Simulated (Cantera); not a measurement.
What does this Cantera script print?

```python
import numpy as np
import cantera as ct

gas_names = """
    O2 S2
""".split()
cond_names = """
    Fe(a) FeO(s) FeS(c) FeSO4(s) FeS2(s) Fe2O3(s) Fe2S3O12(s) Fe3O4(s)
""".split()


# ... load() reads the species with a 1 bar reference pressure and builds the phases ...
species = {s.name: s for s in load("nasa_gas.yaml", gas_names) + load("nasa_condensed.yaml", cond_names)}
T = 750
g = {n: (s.thermo.h(T) - T * s.thermo.s(T)) / (ct.gas_constant * T * np.log(10)) for n, s in species.items()}
valid = cond_names  # the entries whose range holds T


def stable(la, lb):
    # potentials (over RT ln 10) of the two non-metals from log10 p(O2) and log10 p(S2) in bar
    mu = {}
    mu["O"] = (g["O2"] + la) / 2
    mu["S"] = (g["S2"] + lb) / 2
    cost = {}
    for n in valid:
        c = species[n].composition
        cost[n] = (g[n] - sum(c.get(e, 0) * m for e, m in mu.items())) / c["Fe"]
    return min(cost, key=cost.get)


results = []
for lb in [1, -1.5, -3.9, -6.4, -8.8, -11.3, -13.7, -16.2, -18.6, -21.1, -23.5, -26]:
    row = [stable(la, lb) for la in [-26, -24.7, -23.4, -22.1, -20.8, -19.5, -18.2, -16.9, -15.6, -14.3, -13, -11.7, -10.4, -9.1, -7.8, -6.5, -5.2, -3.9, -2.6, -1.3, 0]]
    results.append(row)
    print(f"{lb:6.1f}  " + " ".join(f"{valid.index(n):x}" for n in row))
print("key: " + ", ".join(f"{i:x} {n}" for i, n in enumerate(valid)))
```

It prints:

```
   1.0  4 4 4 4 4 4 4 3 6 6 6 6 6 6 6 6 6 6 6 6 6
  -1.5  4 4 4 4 4 4 3 3 3 6 6 6 6 6 6 6 6 6 6 6 6
  -3.9  4 4 4 4 4 7 3 3 3 6 6 6 6 6 6 6 6 6 6 6 6
  -6.4  2 2 2 7 7 7 5 3 3 3 6 6 6 6 6 6 6 6 6 6 6
  -8.8  2 7 7 7 7 7 5 5 3 3 6 6 6 6 6 6 6 6 6 6 6
 -11.3  7 7 7 7 7 7 5 5 5 3 3 6 6 6 6 6 6 6 6 6 6
 -13.7  7 7 7 7 7 7 5 5 5 3 3 6 6 6 6 6 6 6 6 6 6
 -16.2  7 7 7 7 7 7 5 5 5 5 3 3 6 6 6 6 6 6 6 6 6
 -18.6  7 7 7 7 7 7 5 5 5 5 5 3 6 6 6 6 6 6 6 6 6
 -21.1  7 7 7 7 7 7 5 5 5 5 5 5 3 6 6 6 6 6 6 6 6
 -23.5  7 7 7 7 7 7 5 5 5 5 5 5 3 6 6 6 6 6 6 6 6
 -26.0  7 7 7 7 7 7 5 5 5 5 5 5 5 3 6 6 6 6 6 6 6
key: 0 Fe(a), 1 FeO(s), 2 FeS(c), 3 FeSO4(s), 4 FeS2(s), 5 Fe2O3(s), 6 Fe2S3O12(s), 7 Fe3O4(s)
```

Standard-state values (1 bar) from the NASA 1993 polynomials, evaluated with Cantera. FeO, FeS: taken at fixed stoichiometry. Part of the grid cannot be reached: there another gas would pass 10 bar, or a non-metal would condense.
